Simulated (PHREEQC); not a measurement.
Part of a PHREEQC output (ion-association model, phreeqc.dat) (species under 1e-09 mol/kgw left out):

```
Initial solution 1.

-----------------------------Solution composition------------------------------

	Elements           Molality       Moles

	B                 5.100e-05   5.100e-05
	Cl                1.400e-04   1.400e-04
	Cu(2)             2.800e-02   2.800e-02
	S(6)              2.800e-02   2.800e-02

----------------------------Description of solution----------------------------

                                       pH  =   4.197      Charge balance
                                       pe  =   4.000
    Specific Conductance (µS/cm,  43°C)  = 4764
                        Density (g/cm³)  =   0.99545
                               Volume (L)  =   1.00907
                        Activity of water  =   0.999
                 Ionic strength (mol/kgw)  =   6.676e-02
                       Mass of water (kg)  =   1.000e+00
                 Total alkalinity (eq/kg)  =  -1.400e-04
                       Temperature (°C)  =  43.00
                  Electrical balance (eq)  =   4.388e-11
 Percent error, 100*(Cat-|An|)/(Cat+|An|)  =   0.00
                               Iterations  =   8
                                  Total H  = 1.110128e+02
                                  Total O  = 5.561839e+01

----------------------------Distribution of species----------------------------

                                               Log       Log       Log    mole V
   Species          Molality    Activity  Molality  Activity     Gamma  cm³/mol

   H+              7.592e-05   6.359e-05    -4.120    -4.197    -0.077      0.00
   H2O             5.551e+01   9.992e-01     1.744    -0.000     0.000     18.18
B             5.100e-05
   H3BO3           5.100e-05   5.179e-05    -4.292    -4.286     0.007     40.34
Cl            1.400e-04
   Cl-             1.340e-04   1.058e-04    -3.873    -3.976    -0.103     18.53
   CuCl+           6.012e-06   4.759e-06    -5.221    -5.322    -0.101     -2.77
Cu(2)         2.800e-02
   Cu+2            1.668e-02   7.282e-03    -1.778    -2.138    -0.360    -26.27
   CuSO4           1.130e-02   1.147e-02    -1.947    -1.940     0.007     14.87
   Cu2(OH)2+2      7.600e-06   3.091e-06    -5.119    -5.510    -0.391     (0)
   CuCl+           6.012e-06   4.759e-06    -5.221    -5.322    -0.101     -2.77
   CuOH+           1.445e-06   1.144e-06    -5.840    -5.941    -0.101     (0)
   Cu(OH)2         3.699e-08   3.756e-08    -7.432    -7.425     0.007     (0)
S(6)          2.800e-02
   SO4-2           1.662e-02   6.863e-03    -1.779    -2.164    -0.384     16.91
   CuSO4           1.130e-02   1.147e-02    -1.947    -1.940     0.007     14.87
   HSO4-           8.080e-05   6.453e-05    -4.093    -4.190    -0.098     41.35

------------------------------Saturation indices-------------------------------

  Phase               SI** log IAP   log K(316 K,   1 atm)

  H2(g)           -16.49    -19.62   -3.13  H2
  H2O(g)           -1.07     -0.00    1.07  H2O
  O2(g)           -44.67    -47.67   -3.00  O2

**For a gas, SI = log10(fugacity). Fugacity = pressure * phi / 1 atm.
  For ideal gases, phi = 1.
```

What share of the Cu does its main species hold, and what mean charge does dissolved Cu carry?

Cu+2 holds 60 % of the Cu; over all its species the charge per Cu is 1.19.

This is a speciation only: nothing precipitates in the calculation. At this temperature some constants are extrapolated from 25 °C, and those without enthalpy data are left unchanged. Rows of some solids may be left out of the saturation table. The pe isn't typed and stays at its default of 4, so the indices of metals, sulfur and redox gases mean little. Solids whose constants lack an enthalpy keep their 25 °C log K in the table.
